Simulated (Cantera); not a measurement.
A Cantera script and what it prints.

```python
import numpy as np
import cantera as ct

gas_names = """
    TiO TiCL3 TiOCL2
""".split()
cond_names = """
    Ti2O3(a) Ti2O3(b) Ti2O3(L) Ti(a) Ti(b) Ti(L) TiCL4(L) Ti4O7(s) Ti4O7(L) TiCL2(s) TiO(a) TiO(b)
    TiO(L)
""".split()


# ... load() reads the species with a 1 bar reference pressure and builds the phases ...
species = {s.name: s for s in load("nasa_gas.yaml", gas_names) + load("nasa_condensed.yaml", cond_names)}
# Each term lists the table entries of one substance; the one whose range holds T is used.
reactions = {
    'Ti2O3 + Ti = 3 TiO(g)':
        [(-1, ['Ti2O3(a)', 'Ti2O3(b)', 'Ti2O3(L)']), (-1, ['Ti(a)', 'Ti(b)', 'Ti(L)']), (3, ['TiO'])],
    '2 TiCl4 + 7 Ti2O3 = 3 Ti4O7 + 4 TiCl2':
        [(-2, ['TiCL4(L)']), (-7, ['Ti2O3(a)', 'Ti2O3(b)', 'Ti2O3(L)']), (3, ['Ti4O7(s)', 'Ti4O7(L)']), (4, ['TiCL2(s)'])],
    '3 TiO + 2 TiCl3(g) = 3 TiOCl2(g) + 2 Ti':
        [(-3, ['TiO(a)', 'TiO(b)', 'TiO(L)']), (-2, ['TiCL3']), (3, ['TiOCL2']), (2, ['Ti(a)', 'Ti(b)', 'Ti(L)'])],
}


def pick(names, T):
    return next(species[n] for n in names if species[n].thermo.min_temp <= T <= species[n].thermo.max_temp)


results = []
for label, terms in reactions.items():
    print(label)
    print("     T/K   dH/kJ  dS/(J/K)   dG/kJ   log10 K")
    for T in [498, 508, 518, 528, 538, 548]:
        used = [(nu, pick(names, T)) for nu, names in terms]
        dH = sum(nu * s.thermo.h(T) for nu, s in used) / 1e6
        dS = sum(nu * s.thermo.s(T) for nu, s in used) / 1e3
        dG = dH - T * dS / 1e3
        logK = -dG * 1e6 / (ct.gas_constant * T * np.log(10))
        results.append((label, T, dH, dS, dG, logK, [s.name for _, s in used]))
        print(f"{T:8g} {dH:8.1f} {dS:8.1f} {dG:8.1f} {logK:8.2f}")
```

It prints:

```
Ti2O3 + Ti = 3 TiO(g)
     T/K   dH/kJ  dS/(J/K)   dG/kJ   log10 K
     498   1674.5    569.2   1391.1  -145.91
     508   1674.0    568.1   1385.4  -142.45
     518   1673.5    567.1   1379.7  -139.13
     528   1673.0    566.1   1374.1  -135.93
     538   1672.4    565.1   1368.4  -132.86
     548   1671.9    564.1   1362.8  -129.89
2 TiCl4 + 7 Ti2O3 = 3 Ti4O7 + 4 TiCl2
     T/K   dH/kJ  dS/(J/K)   dG/kJ   log10 K
     498    -50.8   -170.6     34.1    -3.58
     508    -52.1   -173.0     35.9    -3.69
     518    -53.3   -175.4     37.6    -3.79
     528    -54.5   -177.8     39.4    -3.89
     538    -55.7   -180.1     41.2    -4.00
     548    -57.0   -182.4     43.0    -4.10
3 TiO + 2 TiCl3(g) = 3 TiOCl2(g) + 2 Ti
     T/K   dH/kJ  dS/(J/K)   dG/kJ   log10 K
     498   1067.9    281.3    927.7   -97.31
     508   1067.7    280.9    924.9   -95.10
     518   1067.5    280.5    922.1   -92.98
     528   1067.2    280.1    919.3   -90.95
     538   1067.0    279.7    916.5   -88.98
     548   1066.8    279.3    913.7   -87.09
```

Cantera with NASA thermochemical tables; ideal gases at 1 bar, condensed phases pure. TiO: taken at fixed stoichiometry. Condensed species are held in their standard states even where they would react or evaporate.
